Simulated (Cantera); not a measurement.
A Cantera script and what it prints.

```python
import numpy as np
import cantera as ct

gas_names = """
    O2 H2O
""".split()
cond_names = """
    Li(L) LiH(L) LiOH(L) Li2O(s)
""".split()


# ... load() reads the species with a 1 bar reference pressure and builds the phases ...
species = {s.name: s for s in load("nasa_gas.yaml", gas_names) + load("nasa_condensed.yaml", cond_names)}
T = 1150
g = {n: (s.thermo.h(T) - T * s.thermo.s(T)) / (ct.gas_constant * T * np.log(10)) for n, s in species.items()}
valid = cond_names  # the entries whose range holds T


def stable(la, lb):
    # potentials (over RT ln 10) of the two non-metals from log10 p(O2) and log10 p(H2O) in bar
    mu = {}
    mu["O"] = (g["O2"] + la) / 2
    mu["H"] = (g["H2O"] + lb - 1 * mu["O"]) / 2
    cost = {}
    for n in valid:
        c = species[n].composition
        cost[n] = (g[n] - sum(c.get(e, 0) * m for e, m in mu.items())) / c["Li"]
    return min(cost, key=cost.get)


results = []
for lb in [0, -1.1, -2.2, -3.2, -4.3, -5.4, -6.5, -7.6, -8.7, -9.8, -10.8, -11.9, -13]:
    row = [stable(la, lb) for la in [-19, -18.1, -17.3, -16.4, -15.5, -14.7, -13.8, -13, -12.1, -11.2, -10.4, -9.5, -8.6, -7.8, -6.9, -6, -5.2, -4.3, -3.5, -2.6, -1.7, -0.9, 0]]
    results.append(row)
    print(f"{lb:6.1f}  " + " ".join(f"{valid.index(n):x}" for n in row))
print("key: " + ", ".join(f"{i:x} {n}" for i, n in enumerate(valid)))
```

Result:

```
   0.0  2 2 2 2 2 2 2 2 2 2 2 2 2 2 2 2 2 2 2 2 2 2 2
  -1.1  3 3 3 3 3 3 3 3 3 3 3 3 3 3 3 3 3 3 3 3 3 3 3
  -2.2  3 3 3 3 3 3 3 3 3 3 3 3 3 3 3 3 3 3 3 3 3 3 3
  -3.2  3 3 3 3 3 3 3 3 3 3 3 3 3 3 3 3 3 3 3 3 3 3 3
  -4.3  3 3 3 3 3 3 3 3 3 3 3 3 3 3 3 3 3 3 3 3 3 3 3
  -5.4  3 3 3 3 3 3 3 3 3 3 3 3 3 3 3 3 3 3 3 3 3 3 3
  -6.5  3 3 3 3 3 3 3 3 3 3 3 3 3 3 3 3 3 3 3 3 3 3 3
  -7.6  3 3 3 3 3 3 3 3 3 3 3 3 3 3 3 3 3 3 3 3 3 3 3
  -8.7  3 3 3 3 3 3 3 3 3 3 3 3 3 3 3 3 3 3 3 3 3 3 3
  -9.8  3 3 3 3 3 3 3 3 3 3 3 3 3 3 3 3 3 3 3 3 3 3 3
 -10.8  3 3 3 3 3 3 3 3 3 3 3 3 3 3 3 3 3 3 3 3 3 3 3
 -11.9  3 3 3 3 3 3 3 3 3 3 3 3 3 3 3 3 3 3 3 3 3 3 3
 -13.0  3 3 3 3 3 3 3 3 3 3 3 3 3 3 3 3 3 3 3 3 3 3 3
key: 0 Li(L), 1 LiH(L), 2 LiOH(L), 3 Li2O(s)
```

Source: NASA polynomial tables (part measured, part estimated), evaluated in Cantera. Not in the tables: the peroxide. Part of the grid cannot be reached: there another gas would pass 10 bar, or a non-metal would condense.
